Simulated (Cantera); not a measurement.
Feed: 1 mol Pb, 0.11 mol H₂, 1.3 mol CO, held at 133 Pa.

Equilibrium computed with Cantera from the NASA thermochemical tables; the gas is ideal and each condensed phase is pure. Candidate condensed phases: C, C₆H₆, C₇H₈, C₈H₁₈, H₂O, Pb, PbO, PbO₂, Pb₃O₄; 113 gas species. Equilibrium is a limit: real reactors are often held back by kinetics, nucleation or transport. All values below are at 948 K.

Base state: CO 0.917, H₂ 0.0778, Pb 0.00359, CO₂ 0.00196, H₂O 9.21e-5 (mole fractions); condensed: C(graphite) + Pb(l).

Question: What changes in the equilibrium state with this change: 0.0035 mol NH₃ added?

Answer: 
| species | before | after |
|---|---|---|
| CO | 0.917 | 0.912 |
| H₂ | 0.0778 | 0.0811 |
| Pb | 0.00359 | 0.00359 |
| N₂ | 0 | 0.00123 |
| H₂O | 9.21e-5 | 9.55e-5 |
| CO₂ | 0.00196 | 0.00194 |
| C(graphite), mol | 0.00290 | 0.00289 |
| Pb(l), mol | 0.995 | 0.995 |
